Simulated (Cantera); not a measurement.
Input (Python, Cantera) and output of one run.

```python
import numpy as np
import cantera as ct

gas_names = """
    CL CL2 H HCL H2 N NH NH2 NH3 N2 N2H2 N2H4 Ti TiCL TiCL2 TiCL3 TiCL4
""".split()
cond_names = """
    NH4CL(a) NH4CL(b) Ti(a) Ti(b) Ti(L) TiCL2(s) TiCL3(s) TiCL4(L) TiN(s) TiN(L)
""".split()


# ... load() reads the species with a 1 bar reference pressure and builds the phases ...
atoms = {
    'TiCl4': {'Ti': 1, 'CL': 4},
    'H2': {'H': 2},
    'N2': {'N': 2},
}
top_T = {'TiCL2(s)': 1300, 'TiCL3(s)': 1000}  # K; cautious upper limits of use, not melting points


# ... equilibrate(T, P, feed) seeds the gas with the atoms and calls Mixture.equilibrate('TP', solver="vcs", rtol=1e-11, max_steps=5000) ...
results = []
feed = {'TiCl4': 1, 'H2': 20, 'N2': 55}  # mol
T = 1448  # K
P = 38  # Pa
mix = equilibrate(T, P, feed)
results.append((T, P, feed, dict(zip(mix.species_names, mix.species_moles))))
x = sorted(zip(gas.X, gas.species_names), reverse=True)
print(f"T = {T:g} K  P = {P:g} Pa  gas = {mix.phase_moles(0):.4g} mol")
print("   x: " + "  ".join(f"{s} {v:.3e}" for v, s in x if v > 1e-05))
print("   condensed (mol): " + ("  ".join(f"{mix.phase(i).name} {mix.phase_moles(i):.4g}"
      for i in range(1, mix.n_phases) if mix.phase_moles(i) > 1e-12) or "none"))
```

Output:

```
T = 1448 K  P = 38 Pa  gas = 76.51 mol
   x: N2 7.123e-01  H2 2.352e-01  HCL 5.212e-02  H 2.293e-04  CL 4.140e-05  TiCL3 3.612e-05
   condensed (mol): TiN(s) 0.9968
```

These are equilibrium values from Cantera (NASA tables, ideal gas, pure condensed phases), not measurements of a reactor. TiN: taken at fixed stoichiometry.
